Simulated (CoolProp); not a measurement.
The fluid at 293.15 K and 0.00433 MPa is compressed adiabatically to 0.0121 MPa with isentropic efficiency 1. The same conditions are run with several fluids, on thermodynamics alone (safety and materials aside).

The numbers come from the reference Helmholtz-energy equation of state of each fluid (cyclohexane: Zhou 2014; R1234ze(E): Thol 2016; n-perfluoropentane: Gao 2022; R141b: Lemmon 2006; n-perfluorohexane: Gao 2022) in CoolProp.

| fluid | work (kJ/kg) | final temperature (K) | final density (kg/m³) |
|---|---|---|---|
| cyclohexane | [?] | [?] | [?] |
| R1234ze(E) | 22.9 | 319.1 | [?] |
| n-perfluoropentane | 8.82 | [?] | [?] |
| R141b | 22.4 | [?] | 0.530 |
| n-perfluorohexane | 7.48 | 302.5 | [?] |

### Question
Some entries are withheld; supply them.

### Answer

- cyclohexane, work (kJ/kg): 30.8
- cyclohexane, final temperature (K): 317.2
- cyclohexane, final density (kg/m³): 0.389
- R1234ze(E), final density (kg/m³): 0.521
- n-perfluoropentane, final temperature (K): 304.2
- n-perfluoropentane, final density (kg/m³): 1.39
- R141b, final temperature (K): 322.5
- n-perfluorohexane, final density (kg/m³): 1.64
